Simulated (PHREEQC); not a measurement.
Part of a PHREEQC output (ion-association model, phreeqc.dat) (species under 1e-09 mol/kgw left out):

```
Initial solution 1.

-----------------------------Solution composition------------------------------

	Elements           Molality       Moles

	F                 2.110e-01   2.110e-01
	N(-3)             9.800e-02   9.800e-02
	Si                2.200e-04   2.200e-04

----------------------------Description of solution----------------------------

                                       pH  =   2.983      Charge balance
                                       pe  =   4.000
    Specific Conductance (µS/cm,  25°C)  = 9840
                        Density (g/cm³)  =   0.99959
                               Volume (L)  =   1.00631
                        Activity of water  =   0.995
                 Ionic strength (mol/kgw)  =   9.948e-02
                       Mass of water (kg)  =   1.000e+00
                 Total alkalinity (eq/kg)  =  -1.130e-01
                       Temperature (°C)  =  25.00
                  Electrical balance (eq)  =  -4.531e-15
 Percent error, 100*(Cat-|An|)/(Cat+|An|)  =  -0.00
                               Iterations  =  14
                                  Total H  = 1.115166e+02
                                  Total O  = 5.550622e+01

----------------------------Distribution of species----------------------------

                                               Log       Log       Log    mole V
   Species          Molality    Activity  Molality  Activity     Gamma  cm³/mol

   H+              1.260e-03   1.040e-03    -2.900    -2.983    -0.083      0.00
   H2O             5.551e+01   9.952e-01     1.744    -0.002     0.000     18.07
F             2.110e-01
   HF              8.632e-02   8.832e-02    -1.064    -1.054     0.010     12.50
   F-              7.428e-02   5.660e-02    -1.129    -1.247    -0.118     -1.05
   HF2-            2.454e-02   1.918e-02    -1.610    -1.717    -0.107     22.33
   SiF6-2          2.200e-04   8.290e-05    -3.658    -4.081    -0.424     43.64
N(-3)         9.800e-02
   NH4+            9.800e-02   7.302e-02    -1.009    -1.137    -0.128     18.17
   NH3             3.909e-08   4.000e-08    -7.408    -7.398     0.010     24.42
Si            2.200e-04
   SiF6-2          2.200e-04   8.290e-05    -3.658    -4.081    -0.424     43.64

------------------------------Saturation indices-------------------------------

  Phase               SI** log IAP   log K(298 K,   1 atm)

  Chalcedony      -11.30    -14.85   -3.55  SiO2
  H2(g)           -14.01    -17.12   -3.10  H2
  H2O(g)           -1.50     -0.00    1.50  H2O
  NH3(g)           -9.19     -7.40    1.80  NH3
  O2(g)           -55.26    -58.15   -2.89  O2
  Quartz          -10.87    -14.85   -3.98  SiO2
  SiO2(a)         -12.14    -14.85   -2.71  SiO2

**For a gas, SI = log10(fugacity). Fugacity = pressure * phi / 1 atm.
  For ideal gases, phi = 1.
```

Task: What share of the F does its main species hold, and what mean charge does dissolved F carry?

Result: HF holds 41 % of the F; over all its species the charge per F is -0.47.

Precipitation was switched off in this run. Complexes and solids missing from the database can't appear. SiF6-2 is the database's only silicon fluoride. Rows of some solids may be left out of the saturation table. The pe isn't typed and stays at its default of 4, so the indices of metals, sulfur and redox gases mean little. The printed conductance leaves out ions that have no diffusion coefficient in the database.
